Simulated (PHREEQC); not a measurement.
Copper plating or etch bath: an equilibrium model

Solution (25 °C): 0.043 mol/kgw CuSO4 and 0.0065 mol/kgw NaCl. Closed to the air; pH follows from the charge balance.

The numbers come from PHREEQC with the ion-association model, wateq4f.dat.

Question: Give the saturation index SI = log(IAP/K) of Atacamite (Cu2(OH)3Cl), Antlerite (Cu3(OH)4SO4), Chalcanthite (CuSO4:5H2O), Brochantite (Cu4(OH)6SO4), before anything precipitates. Which could form?

Answer: Atacamite +0.28; Antlerite +2.25; Chalcanthite -1.41; Brochantite +2.49. Supersaturated: Atacamite, Antlerite, Brochantite. (pH 4.65.)

A positive SI says that a solid can form, not how fast.
